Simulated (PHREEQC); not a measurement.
A solution holds 2.5 mmol/kgw Na2SiO3, at 5 °C. Closed to the air; pH follows from the charge balance.

Computed with PHREEQC (ion-association model, wateq4f.dat).

Question: Give the saturation index SI = log(IAP/K) of Chalcedony (SiO2), Quartz (SiO2), SiO2(a) (SiO2), before anything precipitates. Which could form?

Answer: Chalcedony -0.76; Quartz -0.27; SiO2(a) -1.68. All of them are undersaturated. (pH 12.09.)

Away from 25 °C the constants follow the database's enthalpies or fits; those with neither stay at their 25 °C values.

A positive SI says that a solid can form, not how fast.
